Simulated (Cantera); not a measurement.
Input: 1 mol Ti, 0.22 mol NH3, 6.1 mol N2, equilibrated at 101000 Pa.

Method: chemical equilibrium by Gibbs-energy minimisation in Cantera with the NASA 1993 tables (ideal gas, pure condensed phases). Candidate condensed phases: Ti, TiN; 10 gas species. TiN: taken at fixed stoichiometry. Kinetics and transport are ignored. All values below are at 1425 K.

Base state: N2 0.945, H2 0.0546 (mole fractions); condensed: TiN(s).

Question: What changes in the equilibrium state with this change: Ti replaced by Si?

Answer: 
```tsv
species	before	after
N2	0.945	0.944
H2	0.0546	0.0562
TiN(s), mol	1.00	0
Si3N4(s), mol	0	0.333
```
Further candidate phases: Si, Si3N4.
